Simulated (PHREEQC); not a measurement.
PHREEQC input (ion-association model, phreeqc.dat):

```
SOLUTION 1
  temp 25
  units mol/kgw
  pH 7 charge
  F 0.0562
  Si 0.0087
  B 0.0059
  N(5) 7.4e-05
  C(4) 0.0015
  Na 0.0015
END
```

Output (species under 1e-10 mol/kgw left out):

```
Initial solution 1.

-----------------------------Solution composition------------------------------

	Elements           Molality       Moles

	B                 5.900e-03   5.900e-03
	C(4)              1.500e-03   1.500e-03
	F                 5.620e-02   5.620e-02
	N(5)              7.400e-05   7.400e-05
	Na                1.500e-03   1.500e-03
	Si                8.700e-03   8.700e-03

----------------------------Description of solution----------------------------

                                       pH  =   1.866      Charge balance
                                       pe  =   4.000
    Specific Conductance (µS/cm,  25°C)  = 4952
                        Density (g/cm³)  =   0.99821
                               Volume (L)  =   1.00358
                        Activity of water  =   0.999
                 Ionic strength (mol/kgw)  =   2.395e-02
                       Mass of water (kg)  =   1.000e+00
                 Total alkalinity (eq/kg)  =  -5.477e-02
                       Total CO2 (mol/kg)  =   1.500e-03
                       Temperature (°C)  =  25.00
                  Electrical balance (eq)  =   1.275e-12
 Percent error, 100*(Cat-|An|)/(Cat+|An|)  =   0.00
                               Iterations  =  12
                                  Total H  = 1.110487e+02
                                  Total O  = 5.552643e+01

----------------------------Distribution of species----------------------------

                                               Log       Log       Log    mole V
   Species          Molality    Activity  Molality  Activity     Gamma  cm³/mol

   H+              1.544e-02   1.363e-02    -1.811    -1.866    -0.054      0.00
   H2O             5.551e+01   9.994e-01     1.744    -0.000     0.000     18.07
B             5.900e-03
   H3BO3           3.284e-03   3.302e-03    -2.484    -2.481     0.002     39.23
   BF4-            2.315e-03   1.995e-03    -2.635    -2.700    -0.065     (0)
   BF3OH-          2.216e-04   1.910e-04    -3.654    -3.719    -0.065     (0)
   BF2(OH)2-       7.883e-05   6.792e-05    -4.103    -4.168    -0.065     (0)
   BF(OH)3-        2.869e-07   2.472e-07    -6.542    -6.607    -0.065     (0)
   H2BO3-          1.619e-10   1.395e-10    -9.791    -9.856    -0.065     (0)
C(4)          1.500e-03
   CO2             1.500e-03   1.508e-03    -2.824    -2.822     0.002     34.43
   HCO3-           5.674e-08   4.920e-08    -7.246    -7.308    -0.062     24.85
   (CO2)2          4.152e-08   4.175e-08    -7.382    -7.379     0.002     68.87
F             5.620e-02
   SiF6-2          7.012e-03   3.927e-03    -2.154    -2.406    -0.252     43.04
   HF              3.822e-03   3.843e-03    -2.418    -2.415     0.002     12.50
   BF4-            2.315e-03   1.995e-03    -2.635    -2.700    -0.065     (0)
   BF3OH-          2.216e-04   1.910e-04    -3.654    -3.719    -0.065     (0)
   F-              2.194e-04   1.880e-04    -3.659    -3.726    -0.067     -1.20
   BF2(OH)2-       7.883e-05   6.792e-05    -4.103    -4.168    -0.065     (0)
   HF2-            3.218e-06   2.773e-06    -5.492    -5.557    -0.065     22.18
   BF(OH)3-        2.869e-07   2.472e-07    -6.542    -6.607    -0.065     (0)
   NaF             1.395e-07   1.403e-07    -6.855    -6.853     0.002      7.26
N(5)          7.400e-05
   NO3-            7.400e-05   6.320e-05    -4.131    -4.199    -0.068     29.61
Na            1.500e-03
   Na+             1.500e-03   1.296e-03    -2.824    -2.887    -0.063     -1.30
   NaF             1.395e-07   1.403e-07    -6.855    -6.853     0.002      7.26
Si            8.700e-03
   SiF6-2          7.012e-03   3.927e-03    -2.154    -2.406    -0.252     43.04
   H4SiO4          1.688e-03   1.698e-03    -2.773    -2.770     0.002     52.08

------------------------------Saturation indices-------------------------------

  Phase               SI** log IAP   log K(298 K,   1 atm)

  Chalcedony        0.78     -2.77   -3.55  SiO2
  CO2(g)           -1.35     -2.82   -1.47  CO2
  H2(g)           -11.78    -14.88   -3.10  H2
  H2O(g)           -1.50     -0.00    1.50  H2O
  O2(g)           -59.73    -62.62   -2.89  O2
  Quartz            1.21     -2.77   -3.98  SiO2
  SiO2(a)          -0.06     -2.77   -2.71  SiO2

**For a gas, SI = log10(fugacity). Fugacity = pressure * phi / 1 atm.
  For ideal gases, phi = 1.
```

No solid was allowed to form. Saturation is exceeded, for instance for Quartz (slow to form), Chalcedony (slow to form); the values hold only as long as no solid forms. SiF6-2 is the database's only silicon fluoride. Real BF4- forms and hydrolyses slowly; the run takes it at equilibrium. Rows of some solids may be left out of the saturation table. The pe isn't typed and stays at its default of 4, so the indices of metals, sulfur and redox gases mean little. The printed conductance leaves out ions that have no diffusion coefficient in the database.
